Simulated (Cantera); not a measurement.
**Gas-phase reforming**

An isothermal, constant-pressure homogeneous reactor starts with 22.2 % CH4, 77.8 % CO2, at 1748 K and 210 Torr.

Cantera simulation using GRI-Mech 3.0 (53 species, 325 reactions); the numbers are that mechanism's predictions, not measurements.

| t (s) | x CH4 | x CO2 | x C2H6 | x C2H2 | x H2O2 | x CH2O | x O2 |
|---|---|---|---|---|---|---|---|
| 1.00e-6 | 0.222 | 0.778 | 6.38e-12 | <1e-12 | <1e-12 | 5.42e-12 | <1e-12 |
| 9.72e-6 | 0.222 | 0.778 | 9.41e-9 | 3.85e-12 | <1e-12 | 1.55e-9 | <1e-12 |
| 9.46e-5 | 0.222 | 0.778 | 6.88e-6 | 6.21e-8 | <1e-12 | 5.74e-7 | <1e-12 |
| 0.000920 | 0.209 | 0.772 | 0.000551 | 0.000533 | <1e-12 | 8.68e-5 | 4.93e-12 |
| 0.00894 | 0.0978 | 0.641 | 0.000157 | 0.0444 | 1.01e-12 | 6.07e-5 | 4.24e-10 |
| 0.0870 | 0.00713 | 0.340 | 4.89e-6 | 0.0562 | 1.78e-11 | 2.36e-5 | 6.52e-9 |
| 0.846 | 0.00143 | 0.208 | 8.03e-8 | 0.00237 | 5.45e-12 | 1.00e-6 | 6.35e-9 |
| 8.23 | 1.25e-10 | 0.201 | <1e-12 | <1e-12 | 6.40e-12 | 7.14e-9 | 8.46e-9 |
| 80.0 | 1.25e-10 | 0.201 | <1e-12 | <1e-12 | 6.40e-12 | 7.14e-9 | 8.46e-9 |
x: mole fraction; the columns are a selection and need not sum to one.

Equilibrium at this temperature and pressure: CH4 1.35e-10, CO2 0.201, C2H6 <1e-12, C2H2 <1e-12, H2O2 6.40e-12, CH2O 7.14e-9, O2 8.46e-9 (gas phase only).
